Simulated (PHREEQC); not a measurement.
PHREEQC input (Pitzer model, pitzer.dat):

```
SOLUTION 1
  temp 20
  units mol/kgw
  pH 7 charge
  Cl 3
  Ca 1.5
END
```

Output (species under 1e-12 mol/kgw left out):

```
Initial solution 1.

-----------------------------Solution composition------------------------------

	Elements           Molality       Moles

	Ca                1.500e+00   1.500e+00
	Cl                3.000e+00   3.000e+00

----------------------------Description of solution----------------------------

                                       pH  =   6.255      Charge balance
                                       pe  =   4.000
    Specific Conductance (µS/cm,  20°C)  = 102163
                        Density (g/cm³)  =   1.12360
                               Volume (L)  =   1.03816
                        Activity of water  =   0.906
                 Ionic strength (mol/kgw)  =   4.500e+00
                       Mass of water (kg)  =   1.000e+00
                 Total alkalinity (eq/kg)  =  -2.144e-16
                       Temperature (°C)  =  20.00
                  Electrical balance (eq)  =  -1.000e-14
 Percent error, 100*(Cat-|An|)/(Cat+|An|)  =  -0.00
                               Iterations  =   8
                         Gamma iterations  =   5
                      Osmotic coefficient  =   1.21650
                         Density of water  =   0.99820
                                  Total H  = 1.110124e+02
                                  Total O  = 5.550622e+01

----------------------------Distribution of species----------------------------

                                                    MacInnes  MacInnes
                                MacInnes       Log       Log       Log    mole V
   Species          Molality    Activity  Molality  Activity     Gamma  cm³/mol

   H+              2.334e-07   5.560e-07    -6.632    -6.255     0.377      0.00
   OH-             2.334e-07   1.116e-08    -6.632    -7.953    -1.321      2.46
   H2O             5.551e+01   9.061e-01     1.744    -0.043     0.000     18.05
Ca            1.500e+00
   Ca+2            1.500e+00   1.107e+00     0.176     0.044    -0.132    -15.14
Cl            3.000e+00
   Cl-             3.000e+00   1.732e+00     0.477     0.238    -0.239     19.69

------------------------------Saturation indices-------------------------------

  Phase               SI** log IAP   log K(293 K,   1 atm)

  H2O(g)           -1.68     -0.04    1.63  H2O
  Portlandite     -10.67    -15.86   -5.19  Ca(OH)2

**For a gas, SI = log10(fugacity). Fugacity = pressure * phi / 1 atm.
  For ideal gases, phi = 1.
```

Precipitation was switched off in this run. Rows of some solids may be left out of the saturation table. The pe isn't typed and stays at its default of 4, so the indices of metals, sulfur and redox gases mean little.
